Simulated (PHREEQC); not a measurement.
Part of a PHREEQC output (ion-association model, phreeqc.dat) (species under 1e-09 mol/kgw left out):

```
Initial solution 1.

-----------------------------Solution composition------------------------------

	Elements           Molality       Moles

	B                 1.300e-03   1.300e-03
	F                 2.158e-02   2.158e-02
	N(-3)             8.060e-03   8.060e-03
	Si                1.300e-04   1.300e-04

----------------------------Description of solution----------------------------

                                       pH  =   3.081      Charge balance
                                       pe  =   4.000
    Specific Conductance (µS/cm,  25°C)  = 1223
                        Density (g/cm³)  =   0.99738
                               Volume (L)  =   1.00321
                        Activity of water  =   1.000
                 Ionic strength (mol/kgw)  =   9.095e-03
                       Mass of water (kg)  =   1.000e+00
                 Total alkalinity (eq/kg)  =  -1.352e-02
                       Temperature (°C)  =  25.00
                  Electrical balance (eq)  =  -1.537e-16
 Percent error, 100*(Cat-|An|)/(Cat+|An|)  =  -0.00
                               Iterations  =   9
                                  Total H  = 1.110540e+02
                                  Total O  = 5.550631e+01

----------------------------Distribution of species----------------------------

                                               Log       Log       Log    mole V
   Species          Molality    Activity  Molality  Activity     Gamma  cm³/mol

   H+              9.050e-04   8.293e-04    -3.043    -3.081    -0.038      0.00
   H2O             5.551e+01   9.996e-01     1.744    -0.000     0.000     18.07
B             1.300e-03
   BF4-            1.229e-03   1.113e-03    -2.911    -2.954    -0.043     (0)
   BF3OH-          5.595e-05   5.068e-05    -4.252    -4.295    -0.043     (0)
   BF2(OH)2-       9.466e-06   8.573e-06    -5.024    -5.067    -0.043     (0)
   H3BO3           5.725e-06   5.737e-06    -5.242    -5.241     0.001     39.23
   BF(OH)3-        1.639e-08   1.484e-08    -7.786    -7.829    -0.043     (0)
F             2.158e-02
   HF              8.065e-03   8.082e-03    -2.093    -2.093     0.001     12.50
   F-              7.188e-03   6.498e-03    -2.143    -2.187    -0.044     -1.26
   BF4-            1.229e-03   1.113e-03    -2.911    -2.954    -0.043     (0)
   HF2-            2.225e-04   2.015e-04    -3.653    -3.696    -0.043     22.12
   SiF6-2          1.300e-04   8.825e-05    -3.886    -4.054    -0.168     42.81
   BF3OH-          5.595e-05   5.068e-05    -4.252    -4.295    -0.043     (0)
   BF2(OH)2-       9.466e-06   8.573e-06    -5.024    -5.067    -0.043     (0)
   BF(OH)3-        1.639e-08   1.484e-08    -7.786    -7.829    -0.043     (0)
N(-3)         8.060e-03
   NH4+            8.060e-03   7.265e-03    -2.094    -2.139    -0.045     18.02
   NH3             4.982e-09   4.992e-09    -8.303    -8.302     0.001     24.42
Si            1.300e-04
   SiF6-2          1.300e-04   8.825e-05    -3.886    -4.054    -0.168     42.81
   H4SiO4          1.631e-09   1.635e-09    -8.787    -8.787     0.001     52.08

------------------------------Saturation indices-------------------------------

  Phase               SI** log IAP   log K(298 K,   1 atm)

  Chalcedony       -5.23     -8.79   -3.55  SiO2
  H2(g)           -14.21    -17.31   -3.10  H2
  H2O(g)           -1.50     -0.00    1.50  H2O
  NH3(g)          -10.10     -8.30    1.80  NH3
  O2(g)           -54.86    -57.76   -2.89  O2
  Quartz           -4.81     -8.79   -3.98  SiO2
  SiO2(a)          -6.07     -8.79   -2.71  SiO2

**For a gas, SI = log10(fugacity). Fugacity = pressure * phi / 1 atm.
  For ideal gases, phi = 1.
```

Question: What share of the F does its main species hold, and what mean charge does dissolved F carry?

Answer: HF holds 37 % of the F; over all its species the charge per F is -0.42.

No solid was allowed to form. Species that the database lacks are ignored. SiF6-2 is the database's only silicon fluoride. Real BF4- forms and hydrolyses slowly; the run takes it at equilibrium. Rows of some solids may be left out of the saturation table. The pe isn't typed and stays at its default of 4, so the indices of metals, sulfur and redox gases mean little. The printed conductance leaves out ions that have no diffusion coefficient in the database.
